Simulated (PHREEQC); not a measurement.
PHREEQC input (ion-association model, phreeqc.dat):

```
SOLUTION 1
  temp 65
  units mmol/kgw
  pH 7 charge
  F 11
  Cl 94.6
  Al 30
  K 4.6
END
```

Output (species under 1e-10 mol/kgw left out):

```
Initial solution 1.

-----------------------------Solution composition------------------------------

	Elements           Molality       Moles

	Al                3.000e-02   3.000e-02
	Cl                9.460e-02   9.460e-02
	F                 1.100e-02   1.100e-02
	K                 4.600e-03   4.600e-03

----------------------------Description of solution----------------------------

                                       pH  =   2.055      Charge balance
                                       pe  =   4.000
    Specific Conductance (µS/cm,  65°C)  = 22234
                        Density (g/cm³)  =   0.98410
                               Volume (L)  =   1.02079
                        Activity of water  =   0.998
                 Ionic strength (mol/kgw)  =   1.627e-01
                       Mass of water (kg)  =   1.000e+00
                 Total alkalinity (eq/kg)  =  -1.100e-02
                       Temperature (°C)  =  65.00
                  Electrical balance (eq)  =   1.657e-14
 Percent error, 100*(Cat-|An|)/(Cat+|An|)  =   0.00
                               Iterations  =  13
                                  Total H  = 1.110236e+02
                                  Total O  = 5.550632e+01

----------------------------Distribution of species----------------------------

                                               Log       Log       Log    mole V
   Species          Molality    Activity  Molality  Activity     Gamma  cm³/mol

   H+              1.110e-02   8.806e-03    -1.955    -2.055    -0.100      0.00
   H2O             5.551e+01   9.976e-01     1.744    -0.001     0.000     18.37
Al            3.000e-02
   Al+3            1.918e-02   2.396e-03    -1.717    -2.621    -0.903    -43.43
   AlF+2           1.044e-02   3.192e-03    -1.981    -2.496    -0.515     (0)
   AlF2+           2.787e-04   2.073e-04    -3.555    -3.683    -0.129     (0)
   AlOH+2          9.750e-05   2.982e-05    -4.011    -4.526    -0.515    -28.40
   Al(OH)2+        5.637e-07   4.192e-07    -6.249    -6.378    -0.129     (0)
   AlF3            2.810e-07   2.917e-07    -6.551    -6.535     0.016     (0)
Cl            9.460e-02
   Cl-             9.460e-02   6.751e-02    -1.024    -1.171    -0.147     18.41
F             1.100e-02
   AlF+2           1.044e-02   3.192e-03    -1.981    -2.496    -0.515     (0)
   AlF2+           2.787e-04   2.073e-04    -3.555    -3.683    -0.129     (0)
   HF              2.970e-06   3.084e-06    -5.527    -5.511     0.016     13.65
   AlF3            2.810e-07   2.917e-07    -6.551    -6.535     0.016     (0)
   F-              1.527e-07   1.078e-07    -6.816    -6.967    -0.151     -1.46
K             4.600e-03
   K+              4.600e-03   3.267e-03    -2.337    -2.486    -0.149     10.16

------------------------------Saturation indices-------------------------------

  Phase               SI** log IAP   log K(338 K,   1 atm)

  Al(OH)3(a)       -4.96      3.54    8.50  Al(OH)3
  Gibbsite         -2.59      3.54    6.13  Al(OH)3
  H2(g)           -12.27    -15.41   -3.14  H2
  H2O(g)           -0.61     -0.00    0.61  H2O
  O2(g)           -47.10    -50.17   -3.08  O2
  Sylvite          -4.73     -3.66    1.08  KCl

**For a gas, SI = log10(fugacity). Fugacity = pressure * phi / 1 atm.
  For ideal gases, phi = 1.
```

This is a speciation only: nothing precipitates in the calculation. At this temperature some constants are extrapolated from 25 °C, and those without enthalpy data are left unchanged. Fluoro complexes past AlF4- and FeF3 are missing from the database. Rows of some solids may be left out of the saturation table. The pe isn't typed and stays at its default of 4, so the indices of metals, sulfur and redox gases mean little. The printed conductance leaves out ions that have no diffusion coefficient in the database. Solids whose constants lack an enthalpy keep their 25 °C log K in the table.
